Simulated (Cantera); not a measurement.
A freely propagating, adiabatic, planar premixed flame of CH4 : C2H6 : O2 : N2 = 1 : 0.033 : 1.76 : 6.63 (molar parts), unburnt at 350 K and 101000 Pa; mixture-averaged transport, grid criteria slope 0.08 and curve 0.16, no radiation.

Cantera simulation using GRI-Mech 3.0 (53 species, 325 reactions); the numbers are that mechanism's predictions, not measurements. Burning velocities carry a grid error of a few per cent, more on coarse grids.

### Question
What does this change do: inlet temperature 350 to 400 K?

### Answer
```json
[
 {"quantity": "laminar burning velocity", "before": "44.2 cm/s", "after": "55.7 cm/s"},
 {"quantity": "thermal thickness", "before": "0.430 mm", "after": "0.405 mm"},
 {"quantity": "peak x(H2)", "before": "0.0351", "after": "0.0358"},
 {"quantity": "peak x(CH2CO)", "before": "0.000229", "after": "0.000237"},
 {"quantity": "peak x(H2O2)", "before": "2.11e-5", "after": "1.87e-5"}
]
```
